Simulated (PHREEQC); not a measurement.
PHREEQC input (ion-association model, phreeqc.dat):

```
SOLUTION 1
  temp 25
  units mol/kgw
  pH 7 charge
  Br 0.00387
  K 0.00387
  Cl 6.2e-05
  Mn(2) 3.1e-05
END
```

Output (species under 1e-08 mol/kgw left out):

```
Initial solution 1.

-----------------------------Solution composition------------------------------

	Elements           Molality       Moles

	Br                3.870e-03   3.870e-03
	Cl                6.200e-05   6.200e-05
	K                 3.870e-03   3.870e-03
	Mn(2)             3.100e-05   3.100e-05

----------------------------Description of solution----------------------------

                                       pH  =   6.983      Charge balance
                                       pe  =   4.000
    Specific Conductance (µS/cm,  25°C)  = 558
                        Density (g/cm³)  =   0.99738
                               Volume (L)  =   1.00310
                        Activity of water  =   1.000
                 Ionic strength (mol/kgw)  =   3.963e-03
                       Mass of water (kg)  =   1.000e+00
                 Total alkalinity (eq/kg)  =  -3.490e-20
                       Temperature (°C)  =  25.00
                  Electrical balance (eq)  =   3.536e-18
 Percent error, 100*(Cat-|An|)/(Cat+|An|)  =   0.00
                               Iterations  =   4
                                  Total H  = 1.110124e+02
                                  Total O  = 5.550622e+01

----------------------------Distribution of species----------------------------

                                               Log       Log       Log    mole V
   Species          Molality    Activity  Molality  Activity     Gamma  cm³/mol

   H+              1.106e-07   1.039e-07    -6.956    -6.983    -0.027      0.00
   OH-             1.043e-07   9.737e-08    -6.982    -7.012    -0.030     -4.07
   H2O             5.551e+01   9.999e-01     1.744    -0.000     0.000     18.07
Br            3.870e-03
   Br-             3.870e-03   3.610e-03    -2.412    -2.443    -0.030     24.59
Cl            6.200e-05
   Cl-             6.199e-05   5.788e-05    -4.208    -4.237    -0.030     18.10
K             3.870e-03
   K+              3.870e-03   3.613e-03    -2.412    -2.442    -0.030      9.04
Mn(2)         3.100e-05
   Mn+2            3.099e-05   2.382e-05    -4.509    -4.623    -0.114    -20.38

------------------------------Saturation indices-------------------------------

  Phase               SI** log IAP   log K(298 K,   1 atm)

  H2(g)           -22.02    -25.12   -3.10  H2
  H2O(g)           -1.50     -0.00    1.50  H2O
  Hausmannite     -11.03     50.00   61.03  Mn3O4
  Manganite        -5.01     20.33   25.34  MnOOH
  O2(g)           -39.25    -42.15   -2.89  O2
  Pyrochroite      -5.86      9.34   15.20  Mn(OH)2
  Pyrolusite      -10.07     31.31   41.38  MnO2:H2O
  Sylvite          -7.58     -6.68    0.90  KCl

**For a gas, SI = log10(fugacity). Fugacity = pressure * phi / 1 atm.
  For ideal gases, phi = 1.
```

This is a speciation only: nothing precipitates in the calculation. Rows of some solids may be left out of the saturation table. The pe isn't typed and stays at its default of 4, so the indices of metals, sulfur and redox gases mean little.
